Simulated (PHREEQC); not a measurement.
Solution (25 °C): 0.062 mol/kgw NaHS. Closed to the air; pH follows from the charge balance.

Equilibrium calculation in PHREEQC: ion-association model, wateq4f.dat.

Each row changes one thing in this solution. Precipitation was switched off in this run.

```csv
case,pH,ionic strength (mol/kgw)
as made,9.61,0.0621
NaHS from 0.062 to 0.0558 mol/kgw,___,0.0558
temperature from 25 to 50 °C,9.12,0.0621
NaHS replaced by NaI at the same molality,6.99,0.0620
NaHS from 0.062 to 0.0682 mol/kgw,9.61,0.0683
diluted 2-fold with water,9.55,___
NaHS replaced by NaAsO2 at the same molality,___,0.0620
```

**Question.** What belongs in the gaps?

**Answer.** 
- NaHS from 0.062 to 0.0558 mol/kgw, pH: 9.60
- diluted 2-fold with water, ionic strength (mol/kgw): 0.0310
- NaHS replaced by NaAsO2 at the same molality, pH: 10.87

Complexes and solids missing from the database can't appear. Constants without temperature data keep their 25 °C values here. The polysulfide entries of wateq4f.dat were taken out for this run.
